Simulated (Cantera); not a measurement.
Source: NASA polynomial tables (part measured, part estimated), evaluated in Cantera. Values are per mole of reaction as written; species without (g) are pure solids or liquids, kept so even where they would boil at 1 bar.

Problem. Between 1000 and 1375 K, where is each reaction favourable under standard conditions?
- K2CO3 + CO(g) ⇌ 2 CO2(g) + 2 K
- K2CO3 ⇌ 2 K(g) + CO(g) + 2 O(g)

Solution. 
- K2CO3 + CO(g) ⇌ 2 CO2(g) + 2 K: ΔG° is 270 kJ at 1000 K and 208 kJ at 1375 K; it stays positive (K < 1). ΔH° is 408 kJ and ΔS° 145 J/K at 1375 K.
- K2CO3 ⇌ 2 K(g) + CO(g) + 2 O(g): ΔG° is 1043 kJ at 1000 K and 810 kJ at 1375 K; it stays positive (K < 1). ΔH° is 1628 kJ and ΔS° 595 J/K at 1375 K.
